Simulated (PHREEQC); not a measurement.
PHREEQC input (ion-association model, phreeqc.dat):

```
SOLUTION 1
  temp 90
  units mol/kgw
  pH 7 charge
  S(6) 0.12813
  Zn 0.0079
  Mg 0.00023
END
```

Output (species under 1e-12 mol/kgw left out):

```
Initial solution 1.

-----------------------------Solution composition------------------------------

	Elements           Molality       Moles

	Mg                2.300e-04   2.300e-04
	S(6)              1.281e-01   1.281e-01
	Zn                7.900e-03   7.900e-03

----------------------------Description of solution----------------------------

                                       pH  =   1.026      Charge balance
                                       pe  =   4.000
    Specific Conductance (µS/cm,  90°C)  = 109609
                        Density (g/cm³)  =   0.97327
                               Volume (L)  =   1.04090
                        Activity of water  =   0.996
                 Ionic strength (mol/kgw)  =   1.462e-01
                       Mass of water (kg)  =   1.000e+00
                 Total alkalinity (eq/kg)  =  -2.400e-01
                       Temperature (°C)  =  90.00
                  Electrical balance (eq)  =   3.783e-15
 Percent error, 100*(Cat-|An|)/(Cat+|An|)  =   0.00
                               Iterations  =  10
                                  Total H  = 1.112524e+02
                                  Total O  = 5.601874e+01

----------------------------Distribution of species----------------------------

                                               Log       Log       Log    mole V
   Species          Molality    Activity  Molality  Activity     Gamma  cm³/mol

   H+              1.194e-01   9.417e-02    -0.923    -1.026    -0.103      0.00
   OH-             5.931e-12   4.163e-12   -11.227   -11.381    -0.154     -4.42
   H2O             5.551e+01   9.957e-01     1.744    -0.002     0.000     18.66
Mg            2.300e-04
   Mg+2            1.526e-04   4.911e-05    -3.816    -4.309    -0.492    -23.27
   MgSO4           7.736e-05   8.001e-05    -4.111    -4.097     0.015      7.11
S(6)          1.281e-01
   HSO4-           1.206e-01   8.814e-02    -0.919    -1.055    -0.136     41.65
   SO4-2           6.211e-03   1.758e-03    -2.207    -2.755    -0.548     16.52
   ZnSO4           1.156e-03   1.195e-03    -2.937    -2.922     0.015     16.32
   MgSO4           7.736e-05   8.001e-05    -4.111    -4.097     0.015      7.11
   Zn(SO4)2-2      3.971e-05   1.133e-05    -4.401    -4.946    -0.545     16.65
Zn            7.900e-03
   Zn+2            6.704e-03   1.923e-03    -2.174    -2.716    -0.542    -27.85
   ZnSO4           1.156e-03   1.195e-03    -2.937    -2.922     0.015     16.32
   Zn(SO4)2-2      3.971e-05   1.133e-05    -4.401    -4.946    -0.545     16.65
   ZnOH+           1.748e-09   1.277e-09    -8.757    -8.894    -0.136     (0)

------------------------------Saturation indices-------------------------------

  Phase               SI** log IAP   log K(363 K,   1 atm)

  H2(g)           -10.32    -13.43   -3.12  H2
  H2O(g)           -0.17     -0.00    0.16  H2O
  O2(g)           -45.18    -48.30   -3.11  O2
  Zn(OH)2(e)      -12.17     -0.67   11.50  Zn(OH)2

**For a gas, SI = log10(fugacity). Fugacity = pressure * phi / 1 atm.
  For ideal gases, phi = 1.
```

This is a speciation only: nothing precipitates in the calculation. Complexes and solids missing from the database can't appear. Constants without temperature data keep their 25 °C values here. Rows of some solids may be left out of the saturation table. The pe isn't typed and stays at its default of 4, so the indices of metals, sulfur and redox gases mean little. Solids whose constants lack an enthalpy keep their 25 °C log K in the table.
